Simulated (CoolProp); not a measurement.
CF3OCH3 (HFE-143m) at several states: Z from the reference equation and from simpler models built on Tc = 377.9 K, pc = 36.45 bar, ω = 0.289; each cubic takes its own stable root.

Computed with CoolProp (reference Helmholtz-energy equation of state, Akasaka 2012).

```json
[
 {"T (K)": "303.6", "p (bar)": "0.123", "phase": "gas", "reference": "0.9972", "Redlich-Kwong": "0.9979", "Soave-Redlich-Kwong": "0.9977", "Peng-Robinson": "0.9975"},
 {"T (K)": "311.9", "p (bar)": "0.383", "phase": "gas", "reference": "0.9922", "Redlich-Kwong": "0.9938", "Soave-Redlich-Kwong": "0.9933", "Peng-Robinson": "0.9928"},
 {"T (K)": "351.7", "p (bar)": "72", "phase": "liquid", "reference": "0.2601", "Redlich-Kwong": "0.3238", "Soave-Redlich-Kwong": "0.3156", "Peng-Robinson": "0.2811"},
 {"T (K)": "411.5", "p (bar)": "13.6", "phase": "gas", "reference": "0.8926", "Redlich-Kwong": "0.8949", "Soave-Redlich-Kwong": "0.9008", "Peng-Robinson": "0.8884"},
 {"T (K)": "399.5", "p (bar)": "3.84", "phase": "gas", "reference": "0.9675", "Redlich-Kwong": "0.9689", "Soave-Redlich-Kwong": "0.9699", "Peng-Robinson": "0.9661"}
]
```
